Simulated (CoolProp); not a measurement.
Properties of CF3OCH3 (HFE-143m) at several states (Tc = 377.9 K, pc = 36.45 bar, ω = 0.289).

Model: reference Helmholtz-energy equation of state, Akasaka 2012, in CoolProp.

```csv
T (K),p (bar),phase,cp (kJ/(kg K)),speed of sound (m/s),Joule-Thomson coefficient (K/MPa)
380,72,supercritical,1.843,261.5,1.101
282.8,2.07,gas,0.9500,153.1,29.95
281,2.65,gas,0.9775,150.0,31.64
319.9,8.75,gas,1.178,144.6,21.95
378.5,1.15,gas,1.062,183.1,10.91
417.8,0.56,gas,1.119,193.1,8.084
```
